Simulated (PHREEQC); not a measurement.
PHREEQC input (Pitzer model, pitzer.dat):

```
SOLUTION 1
  temp 25
  units mol/kgw
  pH 7 charge
  Cl 2.56
  Mn 0.86
  Si 0.00068
END
```

Output (species under 1e-10 mol/kgw left out):

```
Initial solution 1.

-----------------------------Solution composition------------------------------

	Elements           Molality       Moles

	Cl                2.560e+00   2.560e+00
	Mn                8.600e-01   8.600e-01
	Si                6.800e-04   6.800e-04

----------------------------Description of solution----------------------------

                                       pH  =  -0.156      Charge balance
                                       pe  =   4.000
    Specific Conductance (µS/cm,  25°C)  = 230010
                        Density (g/cm³)  =   1.09438
                               Volume (L)  =   1.04070
                        Activity of water  =   0.915
                 Ionic strength (mol/kgw)  =   3.420e+00
                       Mass of water (kg)  =   1.000e+00
                 Total alkalinity (eq/kg)  =  -8.400e-01
                       Temperature (°C)  =  25.00
                  Electrical balance (eq)  =   3.184e-13
 Percent error, 100*(Cat-|An|)/(Cat+|An|)  =   0.00
                               Iterations  =  19
                         Gamma iterations  =   6
                      Osmotic coefficient  =   1.15344
                         Density of water  =   0.99704
                                  Total H  = 1.118552e+02
                                  Total O  = 5.550894e+01

----------------------------Distribution of species----------------------------

                                                    MacInnes  MacInnes
                                MacInnes       Log       Log       Log    mole V
   Species          Molality    Activity  Molality  Activity     Gamma  cm³/mol

   H+              8.400e-01   1.433e+00    -0.076     0.156     0.232      0.00
   H2O             5.551e+01   9.153e-01     1.744    -0.038     0.000     18.07
Cl            2.560e+00
   Cl-             2.560e+00   1.465e+00     0.408     0.166    -0.243     19.64
Mn            8.600e-01
   Mn+2            8.600e-01   4.673e-01    -0.066    -0.330    -0.265    -14.63
Si            6.800e-04
   H4SiO4          6.800e-04   6.800e-04    -3.167    -3.167     0.000     52.08

------------------------------Saturation indices-------------------------------

  Phase               SI** log IAP   log K(298 K,   1 atm)

  Chalcedony        0.46     -3.09   -3.55  SiO2
  H2O(g)           -1.54     -0.04    1.50  H2O
  Quartz            0.89     -3.09   -3.98  SiO2
  SiO2(a)          -0.43     -3.09   -2.66  SiO2

**For a gas, SI = log10(fugacity). Fugacity = pressure * phi / 1 atm.
  For ideal gases, phi = 1.
```

No solid was allowed to form. In brines, pH and single-ion activities rest on the MacInnes convention. Rows of some solids may be left out of the saturation table. The pe isn't typed and stays at its default of 4, so the indices of metals, sulfur and redox gases mean little.
